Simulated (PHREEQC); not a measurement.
PHREEQC input (ion-association model, wateq4f.dat):

```
SOLUTION 1
  temp 83
  units mol/kgw
  pH 7 charge
  N(5) 0.171
  Ag 0.083
  B 0.00018
  F 0.00072
  Zn 0.044
END
```

Output (species under 1e-08 mol/kgw left out):

```
Initial solution 1.

-----------------------------Solution composition------------------------------

	Elements           Molality       Moles

	Ag                8.300e-02   8.300e-02
	B                 1.800e-04   1.800e-04
	F                 7.200e-04   7.200e-04
	N(5)              1.710e-01   1.710e-01
	Zn                4.400e-02   4.400e-02

----------------------------Description of solution----------------------------

                                       pH  =   3.489      Charge balance
                                       pe  =   4.000
                        Activity of water  =   0.995
                 Ionic strength (mol/kgw)  =   2.121e-01
                       Mass of water (kg)  =   1.000e+00
                 Total alkalinity (eq/kg)  =  -7.200e-04
                       Temperature (°C)  =  83.00
                  Electrical balance (eq)  =  -6.216e-17
 Percent error, 100*(Cat-|An|)/(Cat+|An|)  =  -0.00
                               Iterations  =  10
                                  Total H  = 1.110137e+02
                                  Total O  = 5.601976e+01

----------------------------Distribution of species----------------------------

                                               Log       Log       Log    mole V
   Species          Molality    Activity  Molality  Activity     Gamma  cm³/mol

   H+              4.177e-04   3.241e-04    -3.379    -3.489    -0.110      0.00
   H2O             5.551e+01   9.950e-01     1.744    -0.002     0.000     18.58
Ag            8.300e-02
   Ag+             7.989e-02   5.724e-02    -1.098    -1.242    -0.145     (0)
   AgNO3           3.098e-03   3.253e-03    -2.509    -2.488     0.021     (0)
   AgF             1.194e-05   1.253e-05    -4.923    -4.902     0.021     (0)
B             1.800e-04
   H3BO3           1.797e-04   1.887e-04    -3.746    -3.724     0.021     (0)
   BF2(OH)2-       2.745e-07   1.770e-07    -6.561    -6.752    -0.191     (0)
   BF(OH)3-        4.030e-08   2.598e-08    -7.395    -7.585    -0.191     (0)
F             7.200e-04
   F-              3.087e-04   2.080e-04    -3.510    -3.682    -0.171     (0)
   HF              3.039e-04   3.191e-04    -3.517    -3.496     0.021     (0)
   ZnF+            9.400e-05   6.735e-05    -4.027    -4.172    -0.145     (0)
   AgF             1.194e-05   1.253e-05    -4.923    -4.902     0.021     (0)
   HF2-            4.183e-07   2.819e-07    -6.379    -6.550    -0.171     (0)
   BF2(OH)2-       2.745e-07   1.770e-07    -6.561    -6.752    -0.191     (0)
   BF(OH)3-        4.030e-08   2.598e-08    -7.395    -7.585    -0.191     (0)
   H2F2            2.538e-08   2.665e-08    -7.596    -7.574     0.021     (0)
N(5)          1.710e-01
   NO3-            1.679e-01   1.108e-01    -0.775    -0.955    -0.180     (0)
   AgNO3           3.098e-03   3.253e-03    -2.509    -2.488     0.021     (0)
Zn            4.400e-02
   Zn+2            4.390e-02   1.245e-02    -1.357    -1.905    -0.547     (0)
   ZnF+            9.400e-05   6.735e-05    -4.027    -4.172    -0.145     (0)
   ZnOH+           2.326e-06   1.667e-06    -5.633    -5.778    -0.145     (0)

------------------------------Saturation indices-------------------------------

  Phase               SI** log IAP   log K(356 K,   1 atm)

  Ag2O             -6.84      4.49   11.33  Ag2O
  AgF:4H2O         -5.99     -4.93    1.06  AgF:4H2O
  AgMetal           5.26     -5.24  -10.50  Ag
  H2(g)           -14.98    -18.34   -3.36  H2
  H2O(g)           -0.26     -0.00    0.25  H2O
  O2(g)           -36.93    -40.04   -3.11  O2
  Zincite(c)       -3.46      5.07    8.53  ZnO
  Zn(NO3)2:6H2O    -7.93     -3.83    4.10  Zn(NO3)2:6H2O
  Zn(OH)2-a        -7.38      5.07   12.45  Zn(OH)2
  Zn(OH)2-b        -6.68      5.07   11.75  Zn(OH)2
  Zn(OH)2-c        -7.13      5.07   12.20  Zn(OH)2
  Zn(OH)2-e        -6.43      5.07   11.50  Zn(OH)2
  Zn(OH)2-g        -6.64      5.07   11.71  Zn(OH)2
  ZnF2             -6.19     -9.27   -3.08  ZnF2
  ZnMetal         -31.27     -9.90   21.37  Zn
  ZnO(a)           -6.24      5.07   11.31  ZnO

**For a gas, SI = log10(fugacity). Fugacity = pressure * phi / 1 atm.
  For ideal gases, phi = 1.
```

This is a speciation only: nothing precipitates in the calculation. Species that the database lacks are ignored. Away from 25 °C the constants follow the database's enthalpies or fits; those with neither stay at their 25 °C values. Real BF4- forms and hydrolyses slowly; the run takes it at equilibrium. Rows of some solids may be left out of the saturation table. The pe isn't typed and stays at its default of 4, so the indices of metals, sulfur and redox gases mean little. Solids whose constants lack an enthalpy keep their 25 °C log K in the table.
